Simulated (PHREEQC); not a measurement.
PHREEQC input (Pitzer model, pitzer.dat):

```
SOLUTION 1
  temp 20
  units mol/kgw
  pH 7 charge
  K 1.3
  B 0.112
  Na 0.056
END
```

Output (species under 1e-12 mol/kgw left out):

```
Initial solution 1.

-----------------------------Solution composition------------------------------

	Elements           Molality       Moles

	B                 1.120e-01   1.120e-01
	K                 1.300e+00   1.300e+00
	Na                5.600e-02   5.600e-02

----------------------------Description of solution----------------------------

                                       pH  =  14.244      Charge balance
                                       pe  =   4.000
    Specific Conductance (µS/cm,  20°C)  = 181474
                        Density (g/cm³)  =   1.06891
                               Volume (L)  =   1.01234
                        Activity of water  =   0.951
                 Ionic strength (mol/kgw)  =   1.356e+00
                       Mass of water (kg)  =   1.000e+00
                 Total alkalinity (eq/kg)  =   1.356e+00
                       Temperature (°C)  =  20.00
                  Electrical balance (eq)  =   6.852e-12
 Percent error, 100*(Cat-|An|)/(Cat+|An|)  =   0.00
                               Iterations  =  18
                         Gamma iterations  =   4
                      Osmotic coefficient  =   1.02044
                         Density of water  =   0.99820
                                  Total H  = 1.127044e+02
                                  Total O  = 5.719822e+01

----------------------------Distribution of species----------------------------

                                                    MacInnes  MacInnes
                                MacInnes       Log       Log       Log    mole V
   Species          Molality    Activity  Molality  Activity     Gamma  cm³/mol

   OH-             1.244e+00   1.143e+00     0.095     0.058    -0.037     -1.83
   H2O             5.551e+01   9.514e-01     1.744    -0.022     0.000     18.05
B             1.120e-01
   B(OH)4-         1.120e-01   6.978e-02    -0.951    -1.156    -0.205     (0)
   B(OH)3          1.054e-06   7.246e-07    -5.977    -6.140    -0.163     38.83
   B4O5(OH)4-2     2.074e-11   7.243e-13   -10.683   -12.140    -1.457     (0)
   B3O3(OH)4-      6.084e-12   2.187e-12   -11.216   -11.660    -0.444     (0)
K             1.300e+00
   K+              1.300e+00   8.457e-01     0.114    -0.073    -0.187      9.88
Na            5.600e-02
   Na+             5.600e-02   2.968e-02    -1.252    -1.528    -0.276     -0.34

------------------------------Saturation indices-------------------------------

  Phase               SI** log IAP   log K(293 K,   1 atm)

  Borax           -11.70      0.77   12.46  Na2(B4O5(OH)4):8H2O
  Boric_acid,s     -6.11     -6.14   -0.03  B(OH)3
  H2O(g)           -1.66     -0.02    1.63  H2O
  K2B4O7:4H2O     -10.10      3.81   13.91  K2B4O7:4H2O
  KB5O8:4H2O      -21.13    -16.46    4.67  KB5O8:4H2O
  NaB5O8:5H2O     -23.83    -17.94    5.89  NaB5O8:5H2O
  NaBO2:4H2O       -3.06      6.51    9.57  NaBO2:4H2O

**For a gas, SI = log10(fugacity). Fugacity = pressure * phi / 1 atm.
  For ideal gases, phi = 1.
```

This is a speciation only: nothing precipitates in the calculation. Species that the database lacks are ignored. In brines, pH and single-ion activities rest on the MacInnes convention. Rows of some solids may be left out of the saturation table. The pe isn't typed and stays at its default of 4, so the indices of metals, sulfur and redox gases mean little. The printed conductance leaves out ions that have no diffusion coefficient in the database.
